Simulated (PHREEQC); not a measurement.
Make-up at 25 °C and 500 atm: 2.6 mmol/kgw KH2PO4 and 0.009 mmol/kgw H4SiO4. Closed to the air; pH follows from the charge balance.

Computed with PHREEQC (ion-association model, phreeqc.dat).

Give the saturation index SI = log(IAP/K) of Quartz (SiO2), Chalcedony (SiO2), before anything precipitates. Which could form?

Quartz -1.11; Chalcedony -1.55. All of them are undersaturated. (pH 4.82.)

Under pressure, the constants of complexes without a molar volume in the database are unreliable.

A positive SI says that a solid can form, not how fast.
